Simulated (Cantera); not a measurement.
Predominance diagram of Cu at 600 K against the partial pressures of O2 and F2 (log10, bar). Standard-state values (1 bar) from the NASA 1993 polynomials, evaluated with Cantera. Candidates: Cu(s), CuF2(s), CuO(s), Cu2O(s). Only these pure phases compete in this equilibrium. 

```
log p(F2) \ log p(O2)
        columns: -24, -22.3, -20.6, -18.9, -17.1, -15.4, -13.7, -12, -10.3, -8.6, -6.9, -5.1, -3.4, -1.7, 0
      0  A A A A A A A A A A A A A A A
   -2.6  A A A A A A A A A A A A A A A
   -5.3  A A A A A A A A A A A A A A A
   -7.9  A A A A A A A A A A A A A A A
  -10.6  A A A A A A A A A A A A A A A
  -13.2  A A A A A A A A A A A A A A A
  -15.9  A A A A A A A A A A A A A A A
  -18.5  A A A A A A A A A A A A A A A
  -21.1  A A A A A A A A A A A A A A A
  -23.8  A A A A A A A A A A A A A A A
  -26.4  A A A A A A A A A A A A A A A
  -29.1  A A A A A A A A A A A A A A A
  -31.7  A A A A A A A A A A A A B B B
  -34.4  A A A A A A A A A B B B B B B
    -37  A A A A A A C B B B B B B B B
```

A: CuF2(s); B: CuO(s); C: Cu2O(s).
